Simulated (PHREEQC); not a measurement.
Part of a PHREEQC output (Pitzer model, pitzer.dat) (species under 1e-09 mol/kgw left out):

```
Initial solution 1.

-----------------------------Solution composition------------------------------

	Elements           Molality       Moles

	Br                3.600e-01   3.600e-01
	C(4)              1.632e-05   1.632e-05  Equilibrium with CO2(g)
	Mg                1.800e-01   1.800e-01

----------------------------Description of solution----------------------------

                                       pH  =   5.514      Charge balance
                                       pe  =   4.000
    Specific Conductance (µS/cm,  25°C)  = 28519
                        Density (g/cm³)  =   1.02457
                               Volume (L)  =   1.00837
                        Activity of water  =   0.991
                 Ionic strength (mol/kgw)  =   5.400e-01
                       Mass of water (kg)  =   1.000e+00
                 Total alkalinity (eq/kg)  =   6.348e-17
                       Total CO2 (mol/kg)  =   1.632e-05
                       Temperature (°C)  =  25.00
                  Electrical balance (eq)  =  -6.071e-12
 Percent error, 100*(Cat-|An|)/(Cat+|An|)  =  -0.00
                               Iterations  =  24
                         Gamma iterations  =   4
                      Osmotic coefficient  =   0.89508
                         Density of water  =   0.99704
                                  Total H  = 1.110124e+02
                                  Total O  = 5.550625e+01

----------------------------Distribution of species----------------------------

                                                    MacInnes  MacInnes
                                MacInnes       Log       Log       Log    mole V
   Species          Molality    Activity  Molality  Activity     Gamma  cm³/mol

   H+              3.690e-06   3.062e-06    -5.433    -5.514    -0.081      0.00
   OH-             7.674e-09   3.276e-09    -8.115    -8.485    -0.370     -2.86
   H2O             5.551e+01   9.913e-01     1.744    -0.004     0.000     18.07
Br            3.600e-01
   Br-             3.600e-01   2.423e-01    -0.444    -0.616    -0.172     25.26
C(4)          1.632e-05
   CO2             1.268e-05   1.355e-05    -4.897    -4.868     0.029     34.43
   HCO3-           3.634e-06   1.998e-06    -5.440    -5.699    -0.260     26.30
   MgCO3           1.398e-09   1.398e-09    -8.854    -8.854     0.000    -17.09
Mg            1.800e-01
   Mg+2            1.800e-01   5.524e-02    -0.745    -1.258    -0.513    -20.52
   MgOH+           4.430e-08   2.776e-08    -7.354    -7.557    -0.203     (0)
   MgCO3           1.398e-09   1.398e-09    -8.854    -8.854     0.000    -17.09

------------------------------Saturation indices-------------------------------

  Phase               SI** log IAP   log K(298 K,   1 atm)

  Brucite          -7.35    -18.23  -10.88  Mg(OH)2
  CO2(g)           -3.40     -4.87   -1.47  CO2	 Pressure   0.0 atm, phi 1.000
  H2O(g)           -1.51     -0.00    1.50  H2O
  Magnesite        -3.95    -11.78   -7.83  MgCO3

**For a gas, SI = log10(fugacity). Fugacity = pressure * phi / 1 atm.
  For ideal gases, phi = 1.
```

Problem. What share of the C does its main species hold, and what mean charge does dissolved C carry?

Solution. CO2 holds 78 % of the C; over all its species the charge per C is -0.22.

This is a speciation only: nothing precipitates in the calculation. Species that the database lacks are ignored. Rows of some solids may be left out of the saturation table. The pe isn't typed and stays at its default of 4, so the indices of metals, sulfur and redox gases mean little.
